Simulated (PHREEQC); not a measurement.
Alkaline etch or developer: an equilibrium model

Make-up at 25 °C: 59 mmol/kgw TMAH and 1.6 mmol/kgw K3PO4. Closed to the air; pH follows from the charge balance.

Computed with PHREEQC (ion-association model, phreeqc.dat).

Each row changes one thing in this solution. No solid was allowed to form.

| case | pH | ionic strength (mol/kgw) | PO4-3 (mol/kgw) | HPO4-2 (mol/kgw) | H2PO4- (mol/kgw) |
|---|---|---|---|---|---|
| as made | 12.67 | 0.0682 | 0.00140 | 0.000202 | 3.68e-10 |
| K3PO4 replaced by H3PO4 at the same molality | 12.63 | 0.0634 | 0.00138 | 0.000223 | 4.46e-10 |
| 0.00072 mol/kgw KF added | 12.66 | 0.0689 | 0.00140 | 0.000202 | 3.66e-10 |
| K3PO4 from 0.0016 to 0.008 mol/kgw | 12.65 | 0.105 | 0.00713 | 0.000859 | 1.45e-9 |
| 0.0085 mol/kgw KOH added | 12.72 | 0.0767 | 0.00143 | 0.000173 | 2.70e-10 |
| K3PO4 from 0.0016 to 0.00016 mol/kgw | 12.67 | 0.0599 | 0.000139 | 2.11e-5 | 3.93e-11 |
| 0.0013 mol/kgw CO2 added | 12.64 | 0.0695 | 0.00139 | 0.000209 | 3.96e-10 |

(CH3)4N+ isn't in the database: it is added as a free cation with an ion size of 4 Å.
